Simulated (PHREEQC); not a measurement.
Synthetic water in mg/kgw, 25 °C, pH 6.04, pe 9.6: Na 9.54; K 4.71; Ca 29.1; Mg 10; Cl 54.9; S(6) as SO4 2.82; Alkalinity as HCO3 69; Ba 8.25; O(0) (dissolved oxygen) 0.792.

Valence states are taken as typed.

Equilibrium calculation in PHREEQC: ion-association model, phreeqc.dat.

No solid was allowed to form.

**Question.** Order these S species by the share of S that they hold, largest first: CaSO4, SO4-2, MgSO4, NaSO4-, BaSO4.

**Answer.** SO4-2 (87 %), CaSO4 (6.5 %), MgSO4 (4.8 %), BaSO4 (1.5 %), NaSO4- (0.14 %)

**Question.** Order these C species by the share of C that they hold, largest first: MgHCO3+, HCO3-, CO2, CaHCO3+.

**Answer.** CO2 (65 %), HCO3- (34 %), CaHCO3+ (0.24 %), MgHCO3+ (0.12 %)

The pH is 6.04 and the ionic strength 0.00402 mol/kgw. Examples of supersaturated solids here: Barite. Others may be too. Species that the database lacks are ignored.
